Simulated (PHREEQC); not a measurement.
PHREEQC input (ion-association model, phreeqc.dat):

```
SOLUTION 1
  temp 80
  units mmol/kgw
  pH 7 charge
  C(4) 0.15
END
USE solution 1
INCREMENTAL_REACTIONS true
KINETICS 1
  Quartz
    -formula SiO2
    -m0 0.33
    -parms 2.4 1
  -steps 1.25e+06 1.25e+06 1.25e+06 1.25e+06 1.25e+06 1.25e+06 1.25e+06 1.25e+06 1.25e+06 1.25e+06 1.25e+06 1.25e+06 1.25e+06 1.25e+06 1.25e+06 1.25e+06
  -cvode true
EQUILIBRIUM_PHASES 1
  O2(g) -0.68 10
SELECTED_OUTPUT 1
  -reset false
  -pH true
  -pe true
  -ionic_strength true
  -water true
  -kinetic_reactants Quartz
  -totals C Si C(-4) C(4)
  -molalities H+ H4SiO4 CO3-2 OH- O2 HCO3- CO2 (CO2)2 H3SiO4- H2SiO4-2
  -saturation_indices Quartz SiO2(a)
PRINT
  -reset false
END
```

Selected output (columns that matter, 16 of 16 rows; time (s) added in front):

```
time (s)	pH	mu	Si	m_H+	m_H4SiO4	m_OH-	m_HCO3-	m_CO2	si_Quartz	si_SiO2(a)	k_Quartz	dk_Quartz
1.25e+06	5.0922	8.1169e-06	5.7059e-06	8.1168e-06	5.7055e-06	3.1996e-08	8.0842e-06	0.00014191	-1.9471	-2.9138	0.32999	-5.7059e-06
2.5e+06	5.0922	8.1171e-06	1.1347e-05	8.117e-06	1.1347e-05	3.1995e-08	8.084e-06	0.00014191	-1.6485	-2.6152	0.32999	-5.6414e-06
3.75e+06	5.0922	8.1173e-06	1.6925e-05	8.1172e-06	1.6924e-05	3.1994e-08	8.0838e-06	0.00014191	-1.4749	-2.4416	0.32998	-5.5776e-06
5e+06	5.0922	8.1175e-06	2.2439e-05	8.1174e-06	2.2438e-05	3.1993e-08	8.0836e-06	0.00014191	-1.3524	-2.3191	0.32998	-5.5145e-06
6.25e+06	5.0922	8.1177e-06	2.7892e-05	8.1176e-06	2.789e-05	3.1993e-08	8.0834e-06	0.00014191	-1.2579	-2.2246	0.32997	-5.4522e-06
7.5e+06	5.0922	8.1179e-06	3.3282e-05	8.1178e-06	3.328e-05	3.1992e-08	8.0832e-06	0.00014191	-1.1812	-2.1479	0.32997	-5.3905e-06
8.75e+06	5.0922	8.1181e-06	3.8612e-05	8.118e-06	3.8609e-05	3.1991e-08	8.0831e-06	0.00014191	-1.1167	-2.0834	0.32996	-5.3295e-06
1e+07	5.0922	8.1183e-06	4.3881e-05	8.1182e-06	4.3878e-05	3.199e-08	8.0829e-06	0.00014191	-1.0611	-2.0278	0.32996	-5.2693e-06
1.125e+07	5.0921	8.1185e-06	4.9091e-05	8.1184e-06	4.9087e-05	3.199e-08	8.0827e-06	0.00014191	-1.0124	-1.9791	0.32995	-5.2097e-06
1.25e+07	5.0921	8.1187e-06	5.4241e-05	8.1186e-06	5.4238e-05	3.1989e-08	8.0825e-06	0.00014191	-0.9691	-1.9358	0.32995	-5.1508e-06
1.375e+07	5.0921	8.1189e-06	5.9334e-05	8.1188e-06	5.933e-05	3.1988e-08	8.0823e-06	0.00014192	-0.9301	-1.8968	0.32994	-5.0925e-06
1.5e+07	5.0921	8.119e-06	6.4369e-05	8.119e-06	6.4364e-05	3.1987e-08	8.0822e-06	0.00014192	-0.8947	-1.8614	0.32994	-5.0349e-06
1.625e+07	5.0921	8.1192e-06	6.9347e-05	8.1192e-06	6.9342e-05	3.1987e-08	8.082e-06	0.00014192	-0.8624	-1.8291	0.32993	-4.978e-06
1.75e+07	5.0921	8.1194e-06	7.4269e-05	8.1193e-06	7.4263e-05	3.1986e-08	8.0818e-06	0.00014192	-0.8326	-1.7993	0.32993	-4.9217e-06
1.875e+07	5.0921	8.1196e-06	7.9135e-05	8.1195e-06	7.9129e-05	3.1985e-08	8.0816e-06	0.00014192	-0.805	-1.7717	0.32992	-4.8661e-06
2e+07	5.0921	8.1198e-06	8.3946e-05	8.1197e-06	8.394e-05	3.1984e-08	8.0815e-06	0.00014192	-0.7794	-1.7461	0.32992	-4.8111e-06
```

At this temperature some constants are extrapolated from 25 °C, and those without enthalpy data are left unchanged.
